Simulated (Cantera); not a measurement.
Dilute partial oxidation

An isothermal, constant-pressure homogeneous reactor starts with 1.69 % C2H4, 4.59 % O2, 93.7 % N2, equivalence ratio 1.1, at 1075 K and 1.00 bar.

Computed with Cantera and GRI-Mech 3.0 (53 species, 325 reactions). GRI-Mech 3.0 was tuned for natural gas; its chemistry of ethylene as a main component is partial and can be far from experiment. The temperature is held fixed by assumption; the heat of reaction is taken as removed at once.

```csv
t (s),x C2H4,x O2,x C2H,x H2,x HO2
3.00e-5,0.0169,0.0459,<1e-12,1.16e-10,<1e-12
9.54e-5,0.0169,0.0459,<1e-12,3.68e-10,<1e-12
0.000304,0.0169,0.0459,<1e-12,1.17e-9,<1e-12
0.000965,0.0169,0.0459,<1e-12,3.72e-9,2.48e-12
0.00307,0.0169,0.0459,<1e-12,1.18e-8,1.60e-11
0.00977,0.0169,0.0459,<1e-12,3.77e-8,3.34e-10
0.0311,0.0169,0.0459,<1e-12,7.83e-7,3.48e-6
0.0988,<1e-12,7.37e-7,<1e-12,0.00335,5.72e-10
0.314,<1e-12,9.53e-9,<1e-12,0.00391,7.57e-12
1.00,<1e-12,5.24e-10,<1e-12,0.00414,<1e-12
```
x: mole fraction; the columns are a selection and need not sum to one.

Equilibrium at this temperature and pressure: C2H4 <1e-12, O2 <1e-12, C2H <1e-12, H2 0.00481, HO2 <1e-12 (gas phase only).
